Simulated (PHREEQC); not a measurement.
Dissolve 0.24 mol MgSO4, 0.0054 mol SrCl2, 1 mol LiCl and 0.7 mol HCl per kg of water at 25 °C. Closed to the air; pH follows from the charge balance.

Equilibrium calculation in PHREEQC: ion-association model, phreeqc.dat.

The pH is 0.39. The ionic strength comes out as 2.18 mol/kgw and the activity of water is 0.937. The density is 1.057 g/cm³ and the total alkalinity is -700 meq/kg.

```json
[
 {"species": "Cl-", "molality": "1.71", "activity": "0.994", "log γ": "-0.236"},
 {"species": "Li+", "molality": "0.982", "activity": "0.630", "log γ": "-0.193"},
 {"species": "H+", "molality": "0.558", "activity": "0.404", "log γ": "-0.140"},
 {"species": "Mg+2", "molality": "0.196", "activity": "0.0806", "log γ": "-0.386"},
 {"species": "HSO4-", "molality": "0.142", "activity": "0.152", "log γ": "0.029"},
 {"species": "MgSO4", "molality": "0.0442", "activity": "0.0730", "log γ": "0.218"},
 {"species": "SO4-2", "molality": "0.0358", "activity": "0.00386", "log γ": "-0.966"},
 {"species": "LiSO4-", "molality": "0.0176", "activity": "0.0106", "log γ": "-0.220"}
]
```

Precipitation was switched off in this run. Saturation is exceeded, for instance for Celestite; the values hold only as long as no solid forms. Caution: at this ionic strength the ion-association model is outside its range; a Pitzer model would be the better tool where its parameters exist.
